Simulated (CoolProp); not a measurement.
A single-stage vapour-compression cycle with 1-butene: evaporating at 259.15 K (dew point), condensing at 303.15 K (bubble point), superheat 0 K, subcooling 2 K, compressor efficiency 0.85, no pressure losses. Each further row changes one setting.

Computed with CoolProp (reference Helmholtz-energy equation of state, Lemmon 2005). It is a short technical equation, of lower accuracy than the large ones.

| case | cooling COP | pressure ratio | discharge temperature (K) | refrigerating effect (kJ/kg) | volumetric capacity (kJ/m³) |
|---|---|---|---|---|---|
| as stated | [?] | 4.64 | 313.4 | 306 | 613 |
| evaporating temperature 264.15 K | 5.03 | [?] | 311.5 | [?] | [?] |
| condensing temperature 298.15 K | 4.96 | [?] | [?] | 317 | 636 |
| subcooling 7 K | 4.45 | 4.64 | 313.4 | 317 | 636 |
| superheat 10 K | 4.31 | 4.64 | 323.6 | 320 | 615 |
| compressor efficiency 0.75 | [?] | 4.64 | 318.9 | 306 | 613 |

### Question
What belongs in the gaps?

### Answer

- as stated, cooling COP: 4.29
- evaporating temperature 264.15 K, pressure ratio: 3.79
- evaporating temperature 264.15 K, refrigerating effect (kJ/kg): 312
- evaporating temperature 264.15 K, volumetric capacity (kJ/m³): 756
- condensing temperature 298.15 K, pressure ratio: 4.00
- condensing temperature 298.15 K, discharge temperature (K): 307.9
- compressor efficiency 0.75, cooling COP: 3.79
